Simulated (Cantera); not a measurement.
Charge: 1 mol Ti, 1.6 mol H₂O, 88 mol N₂, at 2073.15 K and 10.0 mbar.

Cantera equilibrium calculation (NASA polynomials, part measured and part estimated; ideal gas, pure solids and liquids). Candidate condensed phases: H₂O, Ti, TiN, TiO, TiO₂, Ti₂O₃, Ti₃O₅, Ti₄O₇; 27 gas species. Mutual solubility and eutectic melting of coexisting phases are not modelled. Rates play no part.

Base state: N₂ 0.980, H₂ 0.0161, H 0.00334, TiO 8.29e-5, H₂O 5.46e-5, TiO₂ 1.65e-5 (mole fractions); condensed: Ti₂O₃(s) + Ti₃O₅(l).

Q: What changes in the equilibrium state with this change: H₂O from 1.6 to 7.1 mol?

A: 
```tsv
species	before	after
N₂	0.980	0.922
H₂O	5.46e-5	0.0517
H₂	0.0161	0.0204
TiO₂	1.65e-5	7.82e-5
O₂	<1e-9	0.000156
OH	1.29e-6	0.00108
O	1.92e-7	0.000144
NO	3.78e-7	0.000274
TiO	8.29e-5	5.24e-7
Ti₂O₃(s), mol	0.201	0
Ti₃O₅(l), mol	0.196	0
TiO₂(rutile), mol	0	0.992
```

Q: What changes in the equilibrium state with this change: H₂O from 1.6 to 20 mol?

A: 
```tsv
species	before	after
N₂	0.980	0.810
H₂O	5.46e-5	0.159
H₂	0.0161	0.0218
TiO₂	1.65e-5	7.82e-5
O₂	<1e-9	0.00128
OH	1.29e-6	0.00322
O	1.92e-7	0.000412
NO	3.78e-7	0.000737
Ti₂O₃(s), mol	0.201	0
Ti₃O₅(l), mol	0.196	0
TiO₂(rutile), mol	0	0.991
```
